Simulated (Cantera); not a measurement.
A freely propagating, adiabatic, planar premixed flame of C2H6 : O2 : N2 = 1 : 2.33 : 7.23 (molar parts), equivalence ratio 1.5, unburnt at 673 K and 1.01 bar; mixture-averaged transport, grid criteria slope 0.08 and curve 0.16, no radiation.

Computed with Cantera and GRI-Mech 3.0 (53 species, 325 reactions). Burning velocities carry a grid error of a few per cent, more on coarse grids.

x: mole fraction of selected species; z is measured from the peak of heat release.

```tsv
z (mm)	T (K)	u (m/s)	x C2H6	x O2	x CH3	x H2O	x H2	x C2H
-0.902	673	1.49	0.0944	0.220	<1e-8	5.12e-5	0.00359	<1e-8
-0.601	675	1.50	0.0938	0.218	1.21e-8	0.000512	0.00978	<1e-8
-0.451	685	1.53	0.0928	0.216	9.17e-8	0.00225	0.0174	<1e-8
-0.301	?	1.72	0.0888	0.205	?	?	?	<1e-8
-0.150	1179	2.82	0.0582	0.155	0.000872	0.0590	0.0554	<1e-8
-0.0752	1585	3.95	0.0214	0.103	0.00504	0.101	0.0676	3.96e-7
0	1949	5.00	0.00134	0.0503	0.00561	0.140	0.0730	9.13e-6
0.0752	2153	5.57	1.26e-5	0.0200	0.00217	0.160	0.0721	1.77e-5
0.150	2237	5.79	2.60e-7	0.00756	0.000725	0.166	0.0713	1.05e-5
0.301	2282	5.90	<1e-8	0.00136	8.14e-5	0.167	0.0723	1.75e-6
0.601	2298	5.92	<1e-8	0.000384	2.23e-6	0.165	0.0741	5.61e-8
1.20	2311	5.95	<1e-8	0.000285	<1e-8	0.165	0.0747	<1e-8
2.41	2328	5.99	<1e-8	?	<1e-8	0.166	0.0751	<1e-8
```

### Question
Fill in the missing entries.

### Answer

- -0.301, T (K): 756
- -0.301, x CH3: 3.56e-6
- -0.301, x H2O: 0.0122
- -0.301, x H2: 0.0320
- 2.41, x O2: 0.000201
